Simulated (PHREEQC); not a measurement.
Part of a PHREEQC output (ion-association model, wateq4f.dat) (species under 1e-09 mol/kgw left out):

```
Initial solution 1.

-----------------------------Solution composition------------------------------

	Elements           Molality       Moles

	Mn(2)             2.800e-01   2.800e-01
	Ni                6.000e-04   6.000e-04
	S(6)              2.851e-01   2.851e-01

----------------------------Description of solution----------------------------

                                       pH  =   2.768      Charge balance
                                       pe  =   4.000
                        Activity of water  =   0.993
                 Ionic strength (mol/kgw)  =   5.557e-01
                       Mass of water (kg)  =   1.000e+00
                 Total alkalinity (eq/kg)  =  -9.000e-03
                       Temperature (°C)  =  25.00
                  Electrical balance (eq)  =  -7.242e-11
 Percent error, 100*(Cat-|An|)/(Cat+|An|)  =  -0.00
                               Iterations  =  30
                                  Total H  = 1.110214e+02
                                  Total O  = 5.664662e+01

----------------------------Distribution of species----------------------------

                                               Log       Log       Log    mole V
   Species          Molality    Activity  Molality  Activity     Gamma  cm³/mol

   H+              2.240e-03   1.704e-03    -2.650    -2.768    -0.119      0.00
   H2O             5.551e+01   9.928e-01     1.744    -0.003     0.000     18.07
Mn(2)         2.800e-01
   MnSO4           1.413e-01   1.606e-01    -0.850    -0.794     0.056     (0)
   Mn+2            1.387e-01   3.358e-02    -0.858    -1.474    -0.616     (0)
Ni            6.000e-04
   NiSO4           3.445e-04   3.915e-04    -3.463    -3.407     0.056     (0)
   Ni+2            2.536e-04   7.464e-05    -3.596    -4.127    -0.531     (0)
   Ni(SO4)2-2      1.921e-06   5.655e-07    -5.716    -6.248    -0.531     (0)
S(6)          2.851e-01
   MnSO4           1.413e-01   1.606e-01    -0.850    -0.794     0.056     (0)
   SO4-2           1.367e-01   2.690e-02    -0.864    -1.570    -0.706     (0)
   HSO4-           6.760e-03   4.457e-03    -2.170    -2.351    -0.181     (0)
   NiSO4           3.445e-04   3.915e-04    -3.463    -3.407     0.056     (0)
   Ni(SO4)2-2      1.921e-06   5.655e-07    -5.716    -6.248    -0.531     (0)

------------------------------Saturation indices-------------------------------

  Phase               SI** log IAP   log K(298 K,   1 atm)

  Birnessite      -26.01     17.59   43.60  MnO2
  Bunsenite       -11.04      1.41   12.45  NiO
  H2(g)           -13.54    -16.69   -3.15  H2
  H2O(g)           -1.51     -0.00    1.51  H2O
  Hausmannite     -35.32     25.71   61.03  Mn3O4
  Manganite       -14.51     10.83   25.34  MnOOH
  MnSO4            -5.71     -3.04    2.67  MnSO4
  Morenosite       -3.36     -5.72   -2.36  NiSO4:7H2O
  Ni(OH)2          -9.40      1.40   10.80  Ni(OH)2
  Ni4(OH)6SO4     -33.49     -1.49   32.00  Ni4(OH)6SO4
  Nsutite         -24.97     17.59   42.56  MnO2
  O2(g)           -56.12    -59.01   -2.89  O2
  Pyrochroite     -11.14      4.06   15.20  Mn(OH)2
  Pyrolusite      -23.79     17.59   41.38  MnO2
  Retgersite       -3.68     -5.72   -2.04  NiSO4:6H2O

**For a gas, SI = log10(fugacity). Fugacity = pressure * phi / 1 atm.
  For ideal gases, phi = 1.
```

Q: What share of the Mn does its main species hold, and what mean charge does dissolved Mn carry?

A: MnSO4 holds 50 % of the Mn; over all its species the charge per Mn is 0.99.

No solid was allowed to form. Complexes and solids missing from the database can't appear. Rows of some solids may be left out of the saturation table. The pe isn't typed and stays at its default of 4, so the indices of metals, sulfur and redox gases mean little.
